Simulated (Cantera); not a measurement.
Predominance diagram of Fe at 1800 K against the partial pressures of O₂ and SO₂ (log10, bar). Standard-state values (1 bar) from the NASA 1993 polynomials, evaluated with Cantera. Candidates: Fe(δ), FeO(l), FeS(l), Fe₂O₃(s), Fe₃O₄(s). Only these pure phases compete in this equilibrium. FeO, FeS: taken at fixed stoichiometry.

```
log p(SO₂) \ log p(O₂)
        columns: -20, -18.8, -17.5, -16.3, -15.1, -13.8, -12.6, -11.4, -10.1, -8.9, -7.6, -6.4, -5.2, -3.9, -2.7, -1.5, -0.2, 1
      0  A A A A A A A A A A A B B C C C C D
   -0.9  A A A A A A A A A A E B B C C C C D
   -1.8  A A A A A A A A A E B B B C C C C D
   -2.7  A A A A A A A A A E B B B C C C C D
   -3.6  A A A A A A A A E E B B B C C C C D
   -4.4  A A A A A A A E E B B B B C C C C D
   -5.3  A A A A A A A E F B B B B C C C C D
   -6.2  A A A A A A E E F B B B B C C C C D
   -7.1  A A A A A E E F F B B B B C C C C D
     -8  A A A A E E F F F B B B B C C C C D
```

A: out of reach (another gas would pass 10 bar, or a non-metal would condense); B: FeO(l); C: Fe₃O₄(s); D: Fe₂O₃(s); E: FeS(l); F: Fe(δ).
